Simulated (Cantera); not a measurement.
Input (Python, Cantera) and output of one run.

```python
import numpy as np
import cantera as ct

gas_names = """
    C CCL CCL2 CCL3 CCL4 CH CHCL CHCL3 CH2 CH2CL2 CH3 CH3CL CH4 C2 C2CL2 C2CL4 C2CL6 C2H C2HCL
    C2H2,acetylene C2H2,vinylidene C2H3,vinyl C2H4 C2H5 C2H6 C3 C3H3,propargyl C3H4,allene C3H4,propyne
    C3H4,cyclo- C3H5,allyl C3H6,propylene C3H6,cyclo- C3H7,n-propyl C3H7,i-propyl C3H8 C4 C4H2
    C4H4,1,3-cyclo- C4H6,butadiene C4H6,2-butyne C4H6,cyclo- C4H8,1-butene C4H8,cis2-buten
    C4H8,tr2-butene C4H8,isobutene C4H8,cyclo- C4H9,n-butyl C4H9,i-butyl C4H9,s-butyl C4H9,t-butyl
    C4H10,isobutane C4H10,n-butane C5 C5H6,1,3cyclo- C5H8,cyclo- C5H10,1-pentene C5H10,cyclo-
    C5H11,pentyl C5H11,t-pentyl C5H12,n-pentane C5H12,i-pentane CH3C(CH3)2CH3 C6H2 C6H5,phenyl C6H6
    C6H10,cyclo- C6H12,1-hexene C6H12,cyclo- C6H13,n-hexyl C7H7,benzyl C7H8 C7H14,1-heptene
    C7H15,n-heptyl C7H16,n-heptane C8H8,styrene C8H10,ethylbenz C8H16,1-octene C8H17,n-octyl
    C8H18,isooctane C8H18,n-octane C9H19,n-nonyl C10H8,naphthale C10H21,n-decyl C12H9,o-bipheny
    C12H10,bipheny CL CL2 H HCL H2 Si SiC SiC2 SiC4H12 SiCL SiCL2 SiCL3 SiCL4 SiH SiHCL3 SiH2 SiH2CL2
    SiH3 SiH3CL SiH4 Si2 Si2C Si3
""".split()
cond_names = """
    C(gr) C6H6(L) C7H8(L) C8H18(L),n-octa Si(cr) Si(L) SiC(b)
""".split()


def load(file, names, dense=False):
    # The tables refer to 1 bar. Condensed volumes are neglected.
    table = {s.name: s for s in ct.Species.list_from_file(file)}
    out = []
    for n in names:
        d = dict(table[n].input_data)
        d["thermo"] = dict(d["thermo"], **{"reference-pressure": 1e5})
        if dense:
            d["equation-of-state"] = {"model": "constant-volume", "density": "1e6 g/cm^3"}
        out.append(ct.Species.from_dict(d))
    return out


gas = ct.Solution(thermo="ideal-gas", species=load("nasa_gas.yaml", gas_names))
cond = {s.name: ct.Solution(thermo="fixed-stoichiometry", species=[s], name=s.name)
        for s in load("nasa_condensed.yaml", cond_names, dense=True)}
atoms = {
    'SiCl4': {'Si': 1, 'CL': 4},
    'C2H2': {'C': 2, 'H': 2},
    'H2': {'H': 2},
}
top_T = {'C(gr)': 4500, 'SiC(b)': 3050}  # K; cautious upper limits of use, not melting points


def equilibrate(T, P, feed):
    n = {}
    for name, mol in feed.items():
        for a, k in atoms[name].items():
            n[a] = n.get(a, 0.0) + k * mol
    gas.TPX = T, P, n
    mass = sum(n.values()) * gas.mean_molecular_weight
    gas.equilibrate("TP")
    valid = [c for c in cond.values() if c.min_temp <= T <= top_T.get(c.name, c.max_temp)]
    mix = ct.Mixture([(gas, mass / gas.mean_molecular_weight)] + [(c, 0.0) for c in valid])
    mix.T, mix.P = T, P
    mix.equilibrate("TP", solver="vcs", rtol=1e-11, max_steps=5000)
    return mix


results = []
feed = {'SiCl4': 1, 'C2H2': 0.015, 'H2': 3.3}  # mol
for P in [100, 270, 720, 1900, 5200, 14000, 37000, 100000]:
    for T in [1773, 1848, 1923, 1998, 2073, 2148, 2223, 2298, 2373, 2448, 2523, 2598]:
        mix = equilibrate(T, P, feed)
        results.append((T, P, feed, dict(zip(mix.species_names, mix.species_moles))))

for T, P, feed, n in results:
    print(f"{T:7g} {P:10.4g}  " + (" + ".join(c for c in cond_names if n.get(c, 0) > 1e-12) or "gas only"))
```

It prints:

```
   1773        100  SiC(b)
   1848        100  SiC(b)
   1923        100  SiC(b)
   1998        100  SiC(b)
   2073        100  SiC(b)
   2148        100  SiC(b)
   2223        100  gas only
   2298        100  gas only
   2373        100  gas only
   2448        100  gas only
   2523        100  gas only
   2598        100  gas only
   1773        270  SiC(b)
   1848        270  SiC(b)
   1923        270  SiC(b)
   1998        270  SiC(b)
   2073        270  SiC(b)
   2148        270  SiC(b)
   2223        270  gas only
   2298        270  gas only
   2373        270  gas only
   2448        270  gas only
   2523        270  gas only
   2598        270  gas only
   1773        720  SiC(b)
   1848        720  SiC(b)
   1923        720  SiC(b)
   1998        720  SiC(b)
   2073        720  SiC(b)
   2148        720  SiC(b)
   2223        720  SiC(b)
   2298        720  gas only
   2373        720  gas only
   2448        720  gas only
   2523        720  gas only
   2598        720  gas only
   1773       1900  SiC(b)
   1848       1900  SiC(b)
   1923       1900  SiC(b)
   1998       1900  SiC(b)
   2073       1900  SiC(b)
   2148       1900  SiC(b)
   2223       1900  SiC(b)
   2298       1900  SiC(b)
   2373       1900  gas only
   2448       1900  gas only
   2523       1900  gas only
   2598       1900  gas only
   1773       5200  SiC(b)
   1848       5200  SiC(b)
   1923       5200  SiC(b)
   1998       5200  SiC(b)
   2073       5200  SiC(b)
   2148       5200  SiC(b)
   2223       5200  SiC(b)
   2298       5200  SiC(b)
   2373       5200  SiC(b)
   2448       5200  gas only
   2523       5200  gas only
   2598       5200  gas only
   1773    1.4e+04  SiC(b)
   1848    1.4e+04  SiC(b)
   1923    1.4e+04  SiC(b)
   1998    1.4e+04  SiC(b)
   2073    1.4e+04  SiC(b)
   2148    1.4e+04  SiC(b)
   2223    1.4e+04  SiC(b)
   2298    1.4e+04  SiC(b)
   2373    1.4e+04  SiC(b)
   2448    1.4e+04  gas only
   2523    1.4e+04  gas only
   2598    1.4e+04  gas only
   1773    3.7e+04  SiC(b)
   1848    3.7e+04  SiC(b)
   1923    3.7e+04  SiC(b)
   1998    3.7e+04  SiC(b)
   2073    3.7e+04  SiC(b)
   2148    3.7e+04  SiC(b)
   2223    3.7e+04  SiC(b)
   2298    3.7e+04  SiC(b)
   2373    3.7e+04  SiC(b)
   2448    3.7e+04  SiC(b)
   2523    3.7e+04  gas only
   2598    3.7e+04  gas only
   1773      1e+05  SiC(b)
   1848      1e+05  SiC(b)
   1923      1e+05  SiC(b)
   1998      1e+05  SiC(b)
   2073      1e+05  SiC(b)
   2148      1e+05  SiC(b)
   2223      1e+05  SiC(b)
   2298      1e+05  SiC(b)
   2373      1e+05  SiC(b)
   2448      1e+05  SiC(b)
   2523      1e+05  gas only
   2598      1e+05  gas only
```

Cantera equilibrium calculation (NASA polynomials, part measured and part estimated; ideal gas, pure solids and liquids). The tables' values for SiCl3 are old estimates.
